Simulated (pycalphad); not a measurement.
# Phase fractions of Ti-80.3B (at.%)

Computed with pycalphad from the COST 507 light-alloy database (1999), at 1 atm. These are 1990s assessments: newer ones move some temperatures and phases. Amounts are mole fractions of atoms. Diffusion is slow at the low end, where real alloys seldom reach equilibrium.

```json
[
 {"T (°C)": "2977", "liquid": "1.000", "B2M": "-", "β-boron": "-"},
 {"T (°C)": "2827", "liquid": "0.827", "B2M": "0.173", "β-boron": "-"},
 {"T (°C)": "2677", "liquid": "0.687", "B2M": "0.313", "β-boron": "-"},
 {"T (°C)": "2527", "liquid": "0.592", "B2M": "0.408", "β-boron": "-"},
 {"T (°C)": "2377", "liquid": "0.520", "B2M": "0.480", "β-boron": "-"},
 {"T (°C)": "2227", "liquid": "0.467", "B2M": "0.533", "β-boron": "-"},
 {"T (°C)": "2077", "liquid": "0.436", "B2M": "0.564", "β-boron": "-"},
 {"T (°C)": "1927", "liquid": "-", "B2M": "0.591", "β-boron": "0.409"},
 {"T (°C)": "1777", "liquid": "-", "B2M": "0.591", "β-boron": "0.409"},
 {"T (°C)": "1627", "liquid": "-", "B2M": "0.591", "β-boron": "0.409"},
 {"T (°C)": "1477", "liquid": "-", "B2M": "0.591", "β-boron": "0.409"},
 {"T (°C)": "1327", "liquid": "-", "B2M": "0.591", "β-boron": "0.409"},
 {"T (°C)": "1177", "liquid": "-", "B2M": "0.591", "β-boron": "0.409"},
 {"T (°C)": "1027", "liquid": "-", "B2M": "0.591", "β-boron": "0.409"},
 {"T (°C)": "877", "liquid": "-", "B2M": "0.591", "β-boron": "0.409"},
 {"T (°C)": "727", "liquid": "-", "B2M": "0.591", "β-boron": "0.409"},
 {"T (°C)": "577", "liquid": "-", "B2M": "0.591", "β-boron": "0.409"},
 {"T (°C)": "427", "liquid": "-", "B2M": "0.591", "β-boron": "0.409"},
 {"T (°C)": "277", "liquid": "-", "B2M": "0.591", "β-boron": "0.409"}
]
```

Database names, with the compositions (at.%) that they take in these runs: B2M: B 67 Ti 33.
